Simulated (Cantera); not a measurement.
Source: NASA polynomial tables (part measured, part estimated), evaluated in Cantera. Values are per mole of reaction as written; species without (g) are pure solids or liquids, kept so even where they would boil at 1 bar.

Q: Between 300 and 1148 K, where is each reaction favourable under standard conditions?
- 4 LiOH → 2 Li2O + H2(g) + 2 OH(g)
- 2 Li + H2O(g) → 2 H(g) + Li2O

A: 
- 4 LiOH → 2 Li2O + H2(g) + 2 OH(g): ΔG° is 700 kJ at 300 K and 427 kJ at 1148 K; it stays positive (K < 1). ΔH° is 690 kJ and ΔS° 229 J/K at 1148 K.
- 2 Li + H2O(g) → 2 H(g) + Li2O: ΔG° is 73 kJ at 300 K and 53 kJ at 1148 K; it stays positive (K < 1). ΔH° is 93 kJ and ΔS° 35 J/K at 1148 K.
